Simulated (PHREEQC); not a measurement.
Part of a PHREEQC output (ion-association model, phreeqc.dat) (species under 1e-09 mol/kgw left out):

```
Initial solution 1.

-----------------------------Solution composition------------------------------

	Elements           Molality       Moles

	Cl                8.580e-03   8.580e-03
	K                 3.500e-04   3.500e-04
	Na                2.800e-04   2.800e-04
	S(6)              1.750e-04   1.750e-04

----------------------------Description of solution----------------------------

                                       pH  =   2.121      Charge balance
                                       pe  =   4.000
    Specific Conductance (µS/cm,  20°C)  = 2988
                        Density (g/cm³)  =   0.99839
                               Volume (L)  =   1.00196
                        Activity of water  =   1.000
                 Ionic strength (mol/kgw)  =   8.988e-03
                       Mass of water (kg)  =   1.000e+00
                 Total alkalinity (eq/kg)  =  -8.300e-03
                       Temperature (°C)  =  20.00
                  Electrical balance (eq)  =   2.004e-16
 Percent error, 100*(Cat-|An|)/(Cat+|An|)  =   0.00
                               Iterations  =  10
                                  Total H  = 1.110207e+02
                                  Total O  = 5.550692e+01

----------------------------Distribution of species----------------------------

                                               Log       Log       Log    mole V
   Species          Molality    Activity  Molality  Activity     Gamma  cm³/mol

   H+              8.242e-03   7.561e-03    -2.084    -2.121    -0.037      0.00
   H2O             5.551e+01   9.997e-01     1.744    -0.000     0.000     18.05
Cl            8.580e-03
   Cl-             8.580e-03   7.772e-03    -2.067    -2.109    -0.043     17.96
K             3.500e-04
   K+              3.498e-04   3.168e-04    -3.456    -3.499    -0.043      8.89
   KSO4-           1.782e-07   1.621e-07    -6.749    -6.790    -0.041     34.02
Na            2.800e-04
   Na+             2.799e-04   2.542e-04    -3.553    -3.595    -0.042     -1.67
   NaSO4-          1.079e-07   9.818e-08    -6.967    -7.008    -0.041     14.40
S(6)          1.750e-04
   SO4-2           1.167e-04   7.959e-05    -3.933    -4.099    -0.166     14.03
   HSO4-           5.797e-05   5.258e-05    -4.237    -4.279    -0.042     39.96
   KSO4-           1.782e-07   1.621e-07    -6.749    -6.790    -0.041     34.02
   NaSO4-          1.079e-07   9.818e-08    -6.967    -7.008    -0.041     14.40

------------------------------Saturation indices-------------------------------

  Phase               SI** log IAP   log K(293 K,   1 atm)

  H2(g)           -12.28    -15.37   -3.09  H2
  H2O(g)           -1.63     -0.00    1.63  H2O
  Halite           -7.27     -5.70    1.57  NaCl
  O2(g)           -60.43    -63.28   -2.85  O2
  Sylvite          -6.48     -5.61    0.87  KCl

**For a gas, SI = log10(fugacity). Fugacity = pressure * phi / 1 atm.
  For ideal gases, phi = 1.
```

Task: What share of the S does its main species hold, and what mean charge does dissolved S carry?

Result: SO4-2 holds 67 % of the S; over all its species the charge per S is -1.67.

Precipitation was switched off in this run. Species that the database lacks are ignored. Rows of some solids may be left out of the saturation table. The pe isn't typed and stays at its default of 4, so the indices of metals, sulfur and redox gases mean little.
